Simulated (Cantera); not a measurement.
Mixture: 3.57 % C2H4, 17.9 % O2, 78.6 % N2, at 4.93 atm, adiabatic and at constant volume. Ignition delay is the time to a rise of 400 K.

Cantera simulation using GRI-Mech 3.0 (53 species, 325 reactions); the numbers are that mechanism's predictions, not measurements. GRI-Mech 3.0 was tuned for natural gas; its chemistry of ethylene as a main component is partial and can be far from experiment.

Q: Predict: delay at 1250 K; delay at 1325 K; delay at 1400 K; delay at 1475 K; delay at 1550 K; delay at 1625 K; delay at 1700 K; apparent activation energy between 1550 and 1700 K.

A: 
* **delay at 1250 K**: 0.221 ms
* **delay at 1325 K**: 47.9 µs
* **delay at 1400 K**: 20.4 µs
* **delay at 1475 K**: 12.0 µs
* **delay at 1550 K**: 8.06 µs
* **delay at 1625 K**: 5.86 µs
* **delay at 1700 K**: 4.47 µs
* **apparent activation energy between 1550 and 1700 K**: 86 kJ/mol
